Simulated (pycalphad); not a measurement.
Source of the numbers: pycalphad with the COST 507 light-alloy database (1999); pressure 1 atm. These are 1990s assessments: newer ones move some temperatures and phases. Diffusion is slow at the low end, where real alloys seldom reach equilibrium.

Q: How does the equilibrium phase assembly of Al-0.4Si-0.29C (at.%) change on cooling from 1850 K to 500 K?

A: 
```tsv
T (K)	phases above	phases below
1781.7	liquid	AL4C3 + liquid
931.0	AL4C3 + liquid	AL4C3 + fcc + liquid
927.8	AL4C3 + fcc + liquid	AL8SIC7 + fcc + liquid
912.2	AL8SIC7 + fcc + liquid	AL8SIC7 + fcc
705.7	AL8SIC7 + fcc	AL4SIC4 + AL8SIC7 + fcc
697.3	AL4SIC4 + AL8SIC7 + fcc	AL8SIC7 + diamond (Si) + fcc
```
Changes were sought between steps of 25 K, so a narrower field can be missed.

Database names, with the compositions (at.%) that they take in these runs: AL4C3: Al 57 C 43; AL8SIC7: Al 50 C 44 Si 6; AL4SIC4: Al 44 C 44 Si 11.
